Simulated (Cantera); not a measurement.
Charge: 1 mol SiC, 0.31 mol CO₂, 7.4 mol N₂, at 17.0 mbar.

Method: chemical equilibrium by Gibbs-energy minimisation in Cantera with the NASA 1993 tables (ideal gas, pure condensed phases). Candidate condensed phases: C, Si, SiC, SiO₂, Si₂N₂O, Si₃N₄; 34 gas species. N₂ is the only nitrogen source here; it is nearly inert below about 1500 K, so the nitride shown seldom forms there in practice. Mutual solubility and eutectic melting of coexisting phases are not modelled. The numbers say what is thermodynamically allowed, not how fast it happens.

x: gas mole fraction; n: condensed amount in mol.

| T (°C) | x N₂ | x CO | x SiO | x Si | x SiN | x Si₂N | x CO₂ | n C(graphite) | n Si₂N₂O(s) | n SiC(s) |
|---|---|---|---|---|---|---|---|---|---|---|
| 827 | 0.983 | 0.0171 | 1.34e-10 | <1e-12 | <1e-12 | <1e-12 | 4.38e-7 | 1.19 | 0.500 | 0 |
| 927 | 0.983 | 0.0171 | … | <1e-12 | <1e-12 | <1e-12 | … | 1.19 | 0.500 | 0 |
| 1027 | 0.983 | 0.0171 | 1.53e-7 | <1e-12 | <1e-12 | <1e-12 | 2.57e-8 | 1.19 | 0.500 | 0 |
| 1127 | 0.983 | 0.0171 | … | … | 6.82e-12 | <1e-12 | … | 1.19 | 0.500 | 0 |
| 1227 | 0.983 | 0.0171 | 2.58e-5 | 3.47e-9 | 5.76e-10 | 4.86e-12 | 3.29e-9 | 1.19 | 0.500 | 0 |
| 1327 | 0.934 | 0.0659 | 0.000532 | 1.01e-7 | 1.09e-8 | 3.21e-10 | 3.58e-8 | 0 | 0.101 | 0.795 |
| 1427 | 0.931 | 0.0639 | 0.00533 | 2.67e-6 | 2.04e-7 | 2.46e-8 | 4.42e-8 | 0 | 0.0754 | 0.807 |
| 1527 | 0.923 | 0.0580 | 0.0193 | 3.48e-5 | 1.93e-6 | 5.79e-7 | 3.30e-8 | 0 | 0 | 0.845 |

### Question
What belongs in the gaps?

### Answer

- 1127, x SiO: 2.39e-6
- 1127, x Si: 2.60e-11
- 1127, x CO₂: 8.52e-9
- 927, x SiO: 6.11e-9
- 927, x CO₂: 9.39e-8
